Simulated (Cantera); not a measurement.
Standard-state values (1 bar) from the NASA 1993 polynomials, evaluated with Cantera. Values are per mole of reaction as written; species without (g) are pure solids or liquids, kept so even where they would boil at 1 bar. VN, VO: taken at fixed stoichiometry.

**Question.** Between 300 and 2198 K, where is each reaction favourable under standard conditions?
- 8 VO₂(g) + 2 NO₂(g) → 4 V₂O₅ + N₂(g)
- V₂O₄ + 2 VN → 2 N(g) + 4 VO
- N₂(g) + 4 VO → 2 VN + 2 VO₂(g)

**Answer.** 
- 8 VO₂(g) + 2 NO₂(g) → 4 V₂O₅ + N₂(g): ΔG° is -3843 kJ at 300 K and -1084 kJ at 2198 K; it stays negative (K > 1). ΔH° is -3741 kJ and ΔS° -1209 J/K at 2198 K.
- V₂O₄ + 2 VN → 2 N(g) + 4 VO: ΔG° is 994 kJ at 300 K and 470 kJ at 2198 K; it stays positive (K < 1). ΔH° is 1199 kJ and ΔS° 332 J/K at 2198 K.
- N₂(g) + 4 VO → 2 VN + 2 VO₂(g): ΔG° is 750 kJ at 300 K and 404 kJ at 2198 K; it stays positive (K < 1). ΔH° is 489 kJ and ΔS° 39 J/K at 2198 K.
